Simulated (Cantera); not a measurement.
**TiN + O2 + N2 (nitride etching)**

Feed: 1 mol TiN, 0.55 mol O2, 1.5 mol N2, equilibrated at 1330 Pa.

Cantera equilibrium calculation (NASA polynomials, part measured and part estimated; ideal gas, pure solids and liquids). Candidate condensed phases: Ti, TiN, TiO, TiO2, Ti2O3, Ti3O5, Ti4O7; 12 gas species. Mutual solubility and eutectic melting of coexisting phases are not modelled. TiN: taken at fixed stoichiometry. Condensed phases not in the tables: Magnéli phases beyond Ti4O7. Equilibrium is a limit: real reactors are often held back by kinetics, nucleation or transport.

| T (K) | x N2 | n TiN(s) | n TiO2(rutile) | n Ti4O7(s) | n Ti3O5(s) |
|---|---|---|---|---|---|
| 825 | 1.00 | 0.450 | 0.550 | 0 | 0 |
| 900 | 1.00 | 0.450 | 0.550 | 0 | 0 |
| 975 | 1.00 | 0.450 | 0.550 | 0 | 0 |
| 1050 | 1.00 | 0.371 | 0 | 0.157 | 0 |
| 1125 | 1.00 | 0.371 | 0 | 0.157 | 0 |
| 1200 | 1.00 | 0.371 | 0 | 0.157 | 0 |
| 1275 | 1.00 | 0.340 | 0 | 0 | 0.220 |
| 1350 | 1.00 | 0.340 | 0 | 0 | 0.220 |
x: gas mole fraction; n: condensed amount in mol.

From 825 K to 975 K the condensed part is TiN(s) + TiO2(rutile). From 1050 K to 1200 K the condensed part is TiN(s) + Ti4O7(s). From 1275 K to 1350 K the condensed part is TiN(s) + Ti3O5(s).
